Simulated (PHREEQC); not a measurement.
PHREEQC input (ion-association model, wateq4f.dat):

```
SOLUTION 1
  temp 25
  units mol/kgw
  pH 7 charge
  Br 0.0684
  Na 0.066
  Cl 0.0072
  Ba 0.0036
  K 0.0024
END
```

Output (species under 1e-12 mol/kgw left out):

```
Initial solution 1.

-----------------------------Solution composition------------------------------

	Elements           Molality       Moles

	Ba                3.600e-03   3.600e-03
	Br                6.840e-02   6.840e-02
	Cl                7.200e-03   7.200e-03
	K                 2.400e-03   2.400e-03
	Na                6.600e-02   6.600e-02

----------------------------Description of solution----------------------------

                                       pH  =   6.984      Charge balance
                                       pe  =   4.000
                        Activity of water  =   0.997
                 Ionic strength (mol/kgw)  =   7.920e-02
                       Mass of water (kg)  =   1.000e+00
                 Total alkalinity (eq/kg)  =   4.037e-18
                       Temperature (°C)  =  25.00
                  Electrical balance (eq)  =   9.193e-15
 Percent error, 100*(Cat-|An|)/(Cat+|An|)  =   0.00
                               Iterations  =   4
                                  Total H  = 1.110124e+02
                                  Total O  = 5.550622e+01

----------------------------Distribution of species----------------------------

                                               Log       Log       Log    mole V
   Species          Molality    Activity  Molality  Activity     Gamma  cm³/mol

   H+              1.242e-07   1.037e-07    -6.906    -6.984    -0.078      0.00
   OH-             1.236e-07   9.629e-08    -6.908    -7.016    -0.108     (0)
   H2O             5.551e+01   9.975e-01     1.744    -0.001     0.000     18.07
Ba            3.600e-03
   Ba+2            3.600e-03   1.458e-03    -2.444    -2.836    -0.393     (0)
   BaOH+           5.956e-10   4.751e-10    -9.225    -9.323    -0.098     (0)
Br            6.840e-02
   Br-             6.840e-02   5.435e-02    -1.165    -1.265    -0.100     (0)
Cl            7.200e-03
   Cl-             7.200e-03   5.624e-03    -2.143    -2.250    -0.107     (0)
K             2.400e-03
   K+              2.400e-03   1.875e-03    -2.620    -2.727    -0.107     (0)
Na            6.600e-02
   Na+             6.600e-02   5.257e-02    -1.180    -1.279    -0.099     (0)

------------------------------Saturation indices-------------------------------

  Phase               SI** log IAP   log K(298 K,   1 atm)

  H2(g)           -21.97    -25.12   -3.15  H2
  H2O(g)           -1.51     -0.00    1.51  H2O
  Halite           -5.11     -3.53    1.58  NaCl
  O2(g)           -39.25    -42.15   -2.89  O2

**For a gas, SI = log10(fugacity). Fugacity = pressure * phi / 1 atm.
  For ideal gases, phi = 1.
```

This is a speciation only: nothing precipitates in the calculation. Species that the database lacks are ignored. Rows of some solids may be left out of the saturation table. The pe isn't typed and stays at its default of 4, so the indices of metals, sulfur and redox gases mean little.
